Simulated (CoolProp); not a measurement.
CHF3 (R23) at 293.15 K and 3.32 MPa is throttled through a valve to 1.18 MPa with no heat exchange. Each further row changes one setting.

Values from CoolProp's reference Helmholtz-energy equation of state, Penoncello 2003.

```tsv
case	temperature change (K)	final density (kg/m³)
as stated	…	…
outlet pressure 0.354 MPa	…	13.5
outlet pressure 1.53 MPa	-29.8	…
```

Some entries are withheld; supply them.


- as stated, temperature change (K): -37.0
- as stated, final density (kg/m³): 47.2
- outlet pressure 0.354 MPa, temperature change (K): -57.0
- outlet pressure 1.53 MPa, final density (kg/m³): 62.4
